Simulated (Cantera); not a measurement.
Cantera run:

```python
import numpy as np
import cantera as ct

gas_names = [...]  # 136 gases of nasa_gas.yaml made of C, H, N, O
cond_names = """
    C(gr) C6H6(L) C7H8(L) C8H18(L),n-octa H2O(s) H2O(L)
""".split()


# ... load() reads the species with a 1 bar reference pressure and builds the phases ...
atoms = {
    'C2H4': {'C': 2, 'H': 4},
    'O2': {'O': 2},
    'N2': {'N': 2},
}
top_T = {'C(gr)': 4500}  # K; cautious upper limits of use, not melting points


# ... equilibrate(T, P, feed) seeds the gas with the atoms and calls Mixture.equilibrate('TP', solver="vcs", rtol=1e-11, max_steps=5000) ...
results = []
feed = {'C2H4': 1, 'O2': 0.042, 'N2': 41}  # mol
T = 2423  # K
P = 15  # Pa
mix = equilibrate(T, P, feed)
results.append((T, P, feed, dict(zip(mix.species_names, mix.species_moles))))
print(gas.report(threshold=1e-06))
for i in range(1, mix.n_phases):
    print(f"{mix.phase(i).name:16s} {mix.phase_moles(i):12.5e} mol")
```

Output:

```
       temperature   2423 K
          pressure   15 Pa
           density   1.9197e-05 kg/m^3
  mean mol. weight   25.783 kg/kmol
   phase of matter   gas

                          1 kg             1 kmol
                     ---------------   ---------------
          enthalpy        3.4928e+06        9.0053e+07  J
   internal energy        2.7114e+06        6.9907e+07  J
           entropy             12699        3.2742e+05  J/K
    Gibbs function       -2.7277e+07       -7.0329e+08  J
 heat capacity c_p            1375.7             35468  J/K
 heat capacity c_v            1053.2             27154  J/K

                      mass frac. Y      mole frac. X     chem. pot. / RT
                     ---------------   ---------------   ---------------
                 C        0.00017336        0.00037214           -3.1907
                CN         0.0041785         0.0041408           -21.445
                CO         0.0020266         0.0018654           -48.949
                C2        8.1354e-05        8.7317e-05           -6.3814
               C2H        3.6168e-05        3.7255e-05           -23.742
    C2H2,acetylene        2.3493e-05        2.3263e-05           -41.102
              C2N2        8.8229e-05        4.3716e-05           -42.889
                C3         0.0013436        0.00096139           -9.5721
                C5        4.7173e-06        2.0252e-06           -15.954
                 H         0.0031034          0.079379            -17.36
               HCN          0.003177         0.0030308           -38.805
               HNC        0.00033947        0.00032386           -38.805
                H2        0.00023506         0.0030062           -34.721
                 N        5.9156e-06        1.0889e-05           -18.254
                N2           0.98518           0.90671           -36.508
     [ +121 minor]        2.8417e-06        1.9541e-06

C(gr)             1.41393e+00 mol
```

Equilibrium computed with Cantera from the NASA thermochemical tables; the gas is ideal and each condensed phase is pure.
